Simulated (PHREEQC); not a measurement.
PHREEQC input (ion-association model, phreeqc.dat):

```
SOLUTION 1
  temp 25
  units mol/kgw
  pH 7 charge
  F 0.21
  N(-3) 0.19
  S(6) 0.00048
END
```

Output (species under 1e-08 mol/kgw left out):

```
Initial solution 1.

-----------------------------Solution composition------------------------------

	Elements           Molality       Moles

	F                 2.100e-01   2.100e-01
	N(-3)             1.900e-01   1.900e-01
	S(6)              4.800e-04   4.800e-04

----------------------------Description of solution----------------------------

                                       pH  =   4.173      Charge balance
                                       pe  =   4.000
    Specific Conductance (µS/cm,  25°C)  = 19075
                        Density (g/cm³)  =   1.00086
                               Volume (L)  =   1.00662
                        Activity of water  =   0.993
                 Ionic strength (mol/kgw)  =   1.902e-01
                       Mass of water (kg)  =   1.000e+00
                 Total alkalinity (eq/kg)  =  -2.096e-02
                       Temperature (°C)  =  25.00
                  Electrical balance (eq)  =  -1.134e-11
 Percent error, 100*(Cat-|An|)/(Cat+|An|)  =  -0.00
                               Iterations  =   7
                                  Total H  = 1.117934e+02
                                  Total O  = 5.550814e+01

----------------------------Distribution of species----------------------------

                                               Log       Log       Log    mole V
   Species          Molality    Activity  Molality  Activity     Gamma  cm³/mol

   H+              8.393e-05   6.710e-05    -4.076    -4.173    -0.097      0.00
   H2O             5.551e+01   9.933e-01     1.744    -0.003     0.000     18.07
F             2.100e-01
   F-              1.806e-01   1.284e-01    -0.743    -0.891    -0.148     -0.93
   HF              1.237e-02   1.292e-02    -1.908    -1.889     0.019     12.50
   HF2-            8.507e-03   6.368e-03    -2.070    -2.196    -0.126     22.44
N(-3)         1.900e-01
   NH4+            1.898e-01   1.302e-01    -0.722    -0.885    -0.164     18.24
   NH4SO4-         1.918e-04   1.436e-04    -3.717    -3.843    -0.126     38.45
   NH3             1.058e-06   1.106e-06    -5.975    -5.956     0.019     24.42
S(6)          4.800e-04
   SO4-2           2.874e-04   8.562e-05    -3.541    -4.067    -0.526     16.04
   NH4SO4-         1.918e-04   1.436e-04    -3.717    -3.843    -0.126     38.45
   HSO4-           7.462e-07   5.586e-07    -6.127    -6.253    -0.126     40.64

------------------------------Saturation indices-------------------------------

  Phase               SI** log IAP   log K(298 K,   1 atm)

  H2(g)           -16.40    -19.50   -3.10  H2
  H2O(g)           -1.51     -0.00    1.50  H2O
  NH3(g)           -7.75     -5.96    1.80  NH3
  O2(g)           -50.50    -53.39   -2.89  O2

**For a gas, SI = log10(fugacity). Fugacity = pressure * phi / 1 atm.
  For ideal gases, phi = 1.
```

No solid was allowed to form. Rows of some solids may be left out of the saturation table. The pe isn't typed and stays at its default of 4, so the indices of metals, sulfur and redox gases mean little. The printed conductance leaves out ions that have no diffusion coefficient in the database.
